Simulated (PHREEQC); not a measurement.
A made-up water analysis in mmol/kgw, 50 °C, pH 5.91, pe 8.5: Na 0.138; K 0.0399; Ca 0.0134; Mg 0.0674; Cl 0.103; S(6) 0.0952; Alkalinity (meq/kgw) 0.0468; Li 6.56e-05; O(0) (counted as O atoms) 0.00077; Si 0.00441; Ba 0.00749; Br 0.000715.

Valence states are taken as typed.

All values are PHREEQC results (ion-association model, phreeqc.dat), not measurements.

```csv
quantity,before,after
CO2 (mol/kgw),0.000111,0.000423
Mg+2 (mol/kgw),6.53e-5,0.000245
Ba+2 (mol/kgw),7.21e-6,2.68e-5
MgSO4 (mol/kgw),2.07e-6,2.42e-5
BaSO4 (mol/kgw),2.69e-7,3.11e-6
SI of Quartz (SiO2),-1.71,-1.11
```

### Question
Which change was made?
(A) Mg from 0.0674 to 0.0337 mmol/kgw
(B) pH from 5.91 to 6.91 at the same alkalinity
(C) all concentrations times 4 at the same typed pH

### Answer
C, all concentrations times 4 at the same typed pH

This is a speciation only: nothing precipitates in the calculation. Some of these states are supersaturated (in Barite, for instance). Constants without temperature data keep their 25 °C values here.
